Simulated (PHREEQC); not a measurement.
Part of a PHREEQC output (ion-association model, phreeqc.dat) (species under 1e-09 mol/kgw left out):

```
Initial solution 1.

-----------------------------Solution composition------------------------------

	Elements           Molality       Moles

	Cl                2.500e-03   2.500e-03
	F                 5.710e-01   5.710e-01
	N(-3)             2.903e-01   2.903e-01
	Si                1.600e-04   1.600e-04

----------------------------Description of solution----------------------------

                                       pH  =   2.781      Charge balance
                                       pe  =   4.000
    Specific Conductance (µS/cm,  11°C)  = 18256
                        Density (g/cm³)  =   1.02882
                               Volume (L)  =   0.98799
                        Activity of water  =   0.987
                 Ionic strength (mol/kgw)  =   2.926e-01
                       Mass of water (kg)  =   1.000e+00
                 Total alkalinity (eq/kg)  =  -2.831e-01
                       Temperature (°C)  =  11.00
                           Pressure (atm)  = 500.00
                  Electrical balance (eq)  =   8.459e-16
 Percent error, 100*(Cat-|An|)/(Cat+|An|)  =   0.00
                               Iterations  =  10
                                  Total H  = 1.124562e+02
                                  Total O  = 5.550622e+01

----------------------------Distribution of species----------------------------

                                               Log       Log       Log    mole V
   Species          Molality    Activity  Molality  Activity     Gamma  cm³/mol

   H+              2.094e-03   1.656e-03    -2.679    -2.781    -0.102      0.00
   H2O             5.551e+01   9.869e-01     1.744    -0.006     0.000     17.62
Cl            2.500e-03
   Cl-             2.500e-03   1.746e-03    -2.602    -2.758    -0.156     18.32
F             5.710e-01
   F-              1.928e-01   1.324e-01    -0.715    -0.878    -0.163      0.16
   HF              1.836e-01   1.964e-01    -0.736    -0.707     0.029     12.83
   HF2-            9.681e-02   7.204e-02    -1.014    -1.142    -0.128     21.96
   SiF6-2          1.600e-04   4.403e-05    -3.796    -4.356    -0.560     41.65
N(-3)         2.903e-01
   NH4+            2.903e-01   1.905e-01    -0.537    -0.720    -0.183     18.67
   NH3             1.911e-08   2.044e-08    -7.719    -7.689     0.029     24.55
Si            1.600e-04
   SiF6-2          1.600e-04   4.403e-05    -3.796    -4.356    -0.560     41.65

------------------------------Saturation indices-------------------------------

  Phase               SI** log IAP   log K(284 K, 500 atm)

  Chalcedony      -14.53    -18.22   -3.69  SiO2
  H2(g)           -13.59    -16.91   -3.32  H2
  H2O(g)           -1.72     -0.01    1.72  H2O
  NH3(g)           -9.57     -7.69    1.88  NH3
  O2(g)           -60.73    -63.77   -3.04  O2
  Quartz          -14.05    -18.22   -4.16  SiO2
  SiO2(a)         -15.20    -18.22   -3.01  SiO2

**For a gas, SI = log10(fugacity). Fugacity = pressure * phi / 1 atm.
  For ideal gases, phi = 1.
```

What share of the F does its main species hold, and what mean charge does dissolved F carry?

HF2- holds 34 % of the F; over all its species the charge per F is -0.51.

Precipitation was switched off in this run. Under pressure, the constants of complexes without a molar volume in the database are unreliable. Away from 25 °C the constants follow the database's enthalpies or fits; those with neither stay at their 25 °C values. SiF6-2 is the database's only silicon fluoride. Rows of some solids may be left out of the saturation table. The pe isn't typed and stays at its default of 4, so the indices of metals, sulfur and redox gases mean little. The printed conductance leaves out ions that have no diffusion coefficient in the database. Solids whose constants lack an enthalpy keep their 25 °C log K in the table. Solids without a molar volume get a wrong pressure term in the table.
